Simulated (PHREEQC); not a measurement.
Part of a PHREEQC output (ion-association model, wateq4f.dat) (species under 1e-09 mol/kgw left out):

```
Initial solution 1.

-----------------------------Solution composition------------------------------

	Elements           Molality       Moles

	F                 4.063e-02   4.063e-02
	Si                5.300e-03   5.300e-03
	Tma               1.300e-04   1.300e-04

----------------------------Description of solution----------------------------

                                       pH  =   2.001      Charge balance
                                       pe  =   4.000
                        Activity of water  =   1.000
                 Ionic strength (mol/kgw)  =   1.656e-02
                       Mass of water (kg)  =   1.000e+00
                 Total alkalinity (eq/kg)  =  -4.050e-02
                       Temperature (°C)  =  20.00
                  Electrical balance (eq)  =  -4.340e-13
 Percent error, 100*(Cat-|An|)/(Cat+|An|)  =  -0.00
                               Iterations  =  10
                                  Total H  = 1.110318e+02
                                  Total O  = 5.550623e+01

----------------------------Distribution of species----------------------------

                                               Log       Log       Log    mole V
   Species          Molality    Activity  Molality  Activity     Gamma  cm³/mol

   H+              1.113e-02   9.985e-03    -1.953    -2.001    -0.047      0.00
   H2O             5.551e+01   9.996e-01     1.744    -0.000     0.000     18.05
F             4.063e-02
   HF              7.787e-03   7.816e-03    -2.109    -2.107     0.002     (0)
   SiF6-2          5.296e-03   3.228e-03    -2.276    -2.491    -0.215     (0)
   F-              6.502e-04   5.706e-04    -3.187    -3.244    -0.057     (0)
   H2F2            1.895e-04   1.903e-04    -3.722    -3.721     0.002     (0)
   HF2-            1.870e-05   1.641e-05    -4.728    -4.785    -0.057     (0)
Si            5.300e-03
   SiF6-2          5.296e-03   3.228e-03    -2.276    -2.491    -0.215     (0)
   H4SiO4          3.872e-06   3.887e-06    -5.412    -5.410     0.002     (0)
Tma           1.300e-04
   Tma+            1.300e-04   1.144e-04    -3.886    -3.942    -0.056     (0)

------------------------------Saturation indices-------------------------------

  Phase               SI** log IAP   log K(293 K,   1 atm)

  Chalcedony       -1.80     -5.41   -3.61  SiO2
  Cristobalite     -1.75     -5.41   -3.66  SiO2
  H2(g)           -12.00    -15.13   -3.13  H2
  H2O(g)           -1.64     -0.00    1.64  H2O
  O2(g)           -60.91    -63.76   -2.85  O2
  Quartz           -1.35     -5.41   -4.06  SiO2
  Silicagel        -2.34     -5.41   -3.07  SiO2
  SiO2(a)          -2.66     -5.41   -2.75  SiO2

**For a gas, SI = log10(fugacity). Fugacity = pressure * phi / 1 atm.
  For ideal gases, phi = 1.
```

Problem. What share of the F does its main species hold, and what mean charge does dissolved F carry?

Solution. SiF6-2 holds 78 % of the F; over all its species the charge per F is -0.28.

Precipitation was switched off in this run. (CH3)4N+ isn't in the database: it is added as a free cation with an ion size of 4 Å. SiF6-2 is the database's only silicon fluoride. Rows of some solids may be left out of the saturation table. The pe isn't typed and stays at its default of 4, so the indices of metals, sulfur and redox gases mean little.
